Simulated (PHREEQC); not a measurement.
PHREEQC input (ion-association model, wateq4f.dat):

```
SOLUTION 1
  temp 25
  units mmol/kgw
  pH 7 charge
  Cl 2.16
  Na 0.96
  S(6) 3.2
  Mn(2) 3.2
END
```

Output (species under 1e-10 mol/kgw left out):

```
Initial solution 1.

-----------------------------Solution composition------------------------------

	Elements           Molality       Moles

	Cl                2.160e-03   2.160e-03
	Mn(2)             3.200e-03   3.200e-03
	Na                9.600e-04   9.600e-04
	S(6)              3.200e-03   3.200e-03

----------------------------Description of solution----------------------------

                                       pH  =   3.028      Charge balance
                                       pe  =   4.000
                        Activity of water  =   1.000
                 Ionic strength (mol/kgw)  =   1.258e-02
                       Mass of water (kg)  =   1.000e+00
                 Total alkalinity (eq/kg)  =  -1.200e-03
                       Temperature (°C)  =  25.00
                  Electrical balance (eq)  =  -8.162e-16
 Percent error, 100*(Cat-|An|)/(Cat+|An|)  =  -0.00
                               Iterations  =   6
                                  Total H  = 1.110136e+02
                                  Total O  = 5.551902e+01

----------------------------Distribution of species----------------------------

                                               Log       Log       Log    mole V
   Species          Molality    Activity  Molality  Activity     Gamma  cm³/mol

   H+              1.035e-03   9.374e-04    -2.985    -3.028    -0.043      0.00
   H2O             5.551e+01   9.998e-01     1.744    -0.000     0.000     18.07
Cl            2.160e-03
   Cl-             2.145e-03   1.909e-03    -2.669    -2.719    -0.050     (0)
   MnCl+           1.516e-05   1.356e-05    -4.819    -4.868    -0.048     (0)
   MnCl2           1.127e-08   1.131e-08    -7.948    -7.947     0.001     (0)
Mn(2)         3.200e-03
   Mn+2            2.685e-03   1.744e-03    -2.571    -2.759    -0.187     (0)
   MnSO4           5.001e-04   5.016e-04    -3.301    -3.300     0.001     (0)
   MnCl+           1.516e-05   1.356e-05    -4.819    -4.868    -0.048     (0)
   MnCl2           1.127e-08   1.131e-08    -7.948    -7.947     0.001     (0)
Na            9.600e-04
   Na+             9.523e-04   8.509e-04    -3.021    -3.070    -0.049     (0)
   NaSO4-          7.699e-06   6.898e-06    -5.114    -5.161    -0.048     (0)
S(6)          3.200e-03
   SO4-2           2.527e-03   1.618e-03    -2.597    -2.791    -0.194     (0)
   MnSO4           5.001e-04   5.016e-04    -3.301    -3.300     0.001     (0)
   HSO4-           1.651e-04   1.474e-04    -3.782    -3.831    -0.049     (0)
   NaSO4-          7.699e-06   6.898e-06    -5.114    -5.161    -0.048     (0)

------------------------------Saturation indices-------------------------------

  Phase               SI** log IAP   log K(298 K,   1 atm)

  Birnessite      -26.25     17.35   43.60  MnO2
  H2(g)           -14.06    -17.21   -3.15  H2
  H2O(g)           -1.51     -0.00    1.51  H2O
  Halite           -7.37     -5.79    1.58  NaCl
  Hausmannite     -37.08     23.95   61.03  Mn3O4
  Manganite       -15.01     10.33   25.34  MnOOH
  Mirabilite       -7.82     -8.93   -1.11  Na2SO4:10H2O
  MnCl2:4H2O      -10.91     -8.20    2.71  MnCl2:4H2O
  MnSO4            -8.22     -5.55    2.67  MnSO4
  Nsutite         -25.21     17.35   42.56  MnO2
  O2(g)           -55.08    -57.97   -2.89  O2
  Pyrochroite     -11.90      3.30   15.20  Mn(OH)2
  Pyrolusite      -24.03     17.35   41.38  MnO2
  Thenardite       -8.75     -8.93   -0.18  Na2SO4

**For a gas, SI = log10(fugacity). Fugacity = pressure * phi / 1 atm.
  For ideal gases, phi = 1.
```

Precipitation was switched off in this run. Rows of some solids may be left out of the saturation table. The pe isn't typed and stays at its default of 4, so the indices of metals, sulfur and redox gases mean little.
